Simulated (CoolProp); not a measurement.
A single-stage vapour-compression cycle with CF3OCH3 (HFE-143m): evaporating at 294.15 K (dew point), condensing at 327.15 K (bubble point), superheat 8 K, subcooling 8 K, compressor efficiency 0.9, no pressure losses. Each further row changes one setting.

The numbers come from the reference Helmholtz-energy equation of state, Akasaka 2012 in CoolProp.

```
case                              cooling COP  pressure ratio  discharge temperature (K)  refrigerating effect (kJ/kg)  volumetric capacity (kJ/m³)
--------------------------------  -----------  --------------  -------------------------  ----------------------------  ---------------------------
as stated                                7.08            2.43                      336.5                           152                         3550
evaporating temperature 299.15 K          ___            2.10                        ___                           155                          ___
condensing temperature 322.15 K          8.61            2.15                        ___                           160                         3730
subcooling 13 K                          7.44            2.43                      336.5                           160                         3730
superheat 18 K                            ___            2.43                      346.1                           163                          ___
compressor efficiency 0.8                6.30            2.43                      338.7                           152                         3550
```

### Question
Complete the blanks.

### Answer

- evaporating temperature 299.15 K, cooling COP: 8.69
- evaporating temperature 299.15 K, discharge temperature (K): 336.3
- evaporating temperature 299.15 K, volumetric capacity (kJ/m³): 4190
- condensing temperature 322.15 K, discharge temperature (K): 331.4
- superheat 18 K, cooling COP: 7.16
- superheat 18 K, volumetric capacity (kJ/m³): 3600
